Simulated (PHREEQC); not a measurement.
Dissolve 0.0052 mol/kgw Na2HAsO4, 0.044 mol/kgw NaOH and 0.00019 mol/kgw CaCl2 at 25 °C. Closed to the air; pH follows from the charge balance.

All values are PHREEQC results (ion-association model, wateq4f.dat), not measurements.

Question: Give the saturation index SI = log(IAP/K) of Portlandite (Ca(OH)2), Ca3(AsO4)2:4w (Ca3(AsO4)2:4H2O), before anything precipitates. Which could form?

Answer: Portlandite -2.02; Ca3(AsO4)2:4w -0.00. All of them are undersaturated. (pH 12.49.)

The database has no arsenate complexes of Ca.
